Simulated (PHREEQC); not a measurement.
Consider water at 35 °C with 0.0048 mol CsOH, 0.12 mol NaAlO2 and 0.015 mol (CH3)4NCl per kg of water. Closed to the air; pH follows from the charge balance.

Model: ion-association model, wateq4f.dat, run in PHREEQC.

Give the saturation index SI = log(IAP/K) of Al(OH)3(a) (Al(OH)3), Boehmite (AlOOH), Gibbsite (Al(OH)3), before anything precipitates. Which could form?

Al(OH)3(a) -0.79; Boehmite +1.47; Gibbsite +1.82. Supersaturated: Boehmite, Gibbsite. (pH 11.23.)

(CH3)4N+ isn't in the database: it is added as a free cation with an ion size of 4 Å.

A positive SI says that a solid can form, not how fast.
